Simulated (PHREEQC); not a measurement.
Model water analysis in mg/L, 20 °C, pH 2.54, pe 11.1:

| constituent | mg/L |
|---|---|
| Na | 174 |
| K | 28.7 |
| Ca | 158 |
| Mg | 30.1 |
| Cl | 134 |
| S(6) as SO4 | 1020 |
| Br | 2.34 |
| Sr | 0.388 |

Valence states are taken as typed.

Equilibrium calculation in PHREEQC: ion-association model, wateq4f.dat.

```
quantity                     before     after
-------------------------  --------  --------
ionic strength (mol/kgw)     0.0310    0.0276
SO4-2 (mol/kgw)             0.00771   0.00591
Ca+2 (mol/kgw)              0.00278   0.00271
HSO4- (mol/kgw)             0.00121   0.00272
CaSO4 (mol/kgw)             0.00114   0.00119
Mg+2 (mol/kgw)             0.000854  0.000642
SI of Gypsum (CaSO4:2H2O)     -0.64     -0.69
SI of Celestite (SrSO4)       -1.54     -1.49
```

Question: Name the change that produced these shifts.
A. all concentrations times 3 at the same typed pH
B. temperature from 20 to 65 °C at the same typed pH
C. Sr from 0.388 to 1.16 mg/L

Answer: B, temperature from 20 to 65 °C at the same typed pH

No solid was allowed to form. At this temperature some constants are extrapolated from 25 °C, and those without enthalpy data are left unchanged.
